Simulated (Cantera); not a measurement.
## SiCl4 + C2H4 + H2 (silicon carbide growth)

Feed: 1 mol SiCl4, 0.058 mol C2H4, a varied amount of H2, held at 0.330 bar.

Cantera equilibrium calculation (NASA polynomials, part measured and part estimated; ideal gas, pure solids and liquids). Candidate condensed phases: C, C6H6, C7H8, C8H18, Si, SiC; 109 gas species. Mutual solubility and eutectic melting of coexisting phases are not modelled. The tables' values for SiCl3 are old estimates. Kinetics and transport are ignored.

Problem. Map the stable condensed phases over T = 677, 777, 877, 977, 1077, 1177, 1277, 1377, 1477, 1577, 1677, 1777, 1877, 1977 °C and n(H2) in mol = 99, 350, 600, 860, 1100, 1400, 1600, 1900.

Solution. 
```
T in °C \ n(H2) in mol
           99  350  600  860 1100 1400 1600 1900
   1977     A    B    C    C    C    C    C    C
   1877     A    A    A    B    B    C    C    C
   1777     A    A    A    A    A    A    A    B
   1677     A    A    A    A    A    A    A    A
   1577     A    A    A    A    A    A    A    A
   1477     A    A    A    A    A    A    A    A
   1377     A    A    A    A    A    A    A    A
   1277     A    A    A    A    A    A    A    A
   1177     A    A    A    A    A    A    A    A
   1077     A    A    A    A    A    A    A    A
    977     A    A    A    A    A    A    A    A
    877     A    A    A    A    A    A    A    A
    777     A    A    A    A    A    A    A    A
    677     B    A    A    A    A    A    A    A
```
A: Si + SiC; B: SiC; C: gas only.
